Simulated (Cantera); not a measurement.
An isothermal, constant-pressure homogeneous reactor starts with CH4 : H2 : O2 : N2 = 0.0021 : 1 : 0.0026 : 0.0022 (molar parts), equivalence ratio 190, at 2398 K and 2670 Pa.

Cantera simulation using GRI-Mech 3.0 (53 species, 325 reactions); the numbers are that mechanism's predictions, not measurements. Radical loss at walls, strong at low pressure, is not modelled.

x: mole fraction; the columns are a selection and need not sum to one.

```csv
t (s),x CH4,x H2,x O2,x H2O2,x CH2CO,x CO,x HO2
0.000100,0.00206,0.993,0.00253,1.68e-7,<1e-12,9.34e-9,5.24e-6
0.000376,0.00199,0.990,0.00203,9.63e-8,5.95e-11,7.03e-7,2.94e-6
0.00141,?,0.982,?,?,6.07e-10,?,?
0.00532,0.00129,0.973,4.32e-10,<1e-12,7.11e-9,3.20e-5,<1e-12
0.0200,?,0.959,?,<1e-12,?,?,1.08e-12
0.0752,4.97e-5,0.943,2.32e-9,<1e-12,2.21e-8,0.00101,1.24e-12
0.283,7.68e-7,0.916,3.32e-9,<1e-12,2.17e-10,0.00199,1.15e-12
1.06,2.37e-12,0.901,4.85e-9,<1e-12,<1e-12,0.00199,1.39e-12
4.00,1.85e-12,0.901,4.88e-9,<1e-12,<1e-12,0.00199,1.40e-12
```

Question: Complete the blanks.

Answer: 
- 0.00141, x CH4: 0.00175
- 0.00141, x O2: 5.31e-5
- 0.00141, x H2O2: 1.30e-9
- 0.00141, x CO: 8.04e-6
- 0.00141, x HO2: 3.70e-8
- 0.0200, x CH4: 0.000289
- 0.0200, x O2: 1.37e-9
- 0.0200, x CH2CO: 3.54e-8
- 0.0200, x CO: 0.000247
